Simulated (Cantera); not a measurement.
Charge: 1 mol CHF3, 0.0067 mol CH4, at 850 °C and 0.100 bar.

Method: chemical equilibrium by Gibbs-energy minimisation in Cantera with the NASA 1993 tables (ideal gas, pure condensed phases). Candidate condensed phases: C, C6H6, C7H8, C8H18; 95 gas species. Gases not in the tables: C2F6 and larger saturated fluorocarbons. Kinetics and transport are ignored.

Base state: HF 0.675, CF4 0.325 (mole fractions); condensed: C(graphite).

What changes in the equilibrium state with this change: CH4 from 0.0067 to 1.2 mol?


```csv
species,before,after
HF,0.675,0.682
H2,1.56e-9,0.318
CH4,<1e-9,0.000296
CF4,0.325,<1e-9
"C(graphite), mol",0.513,2.20
```
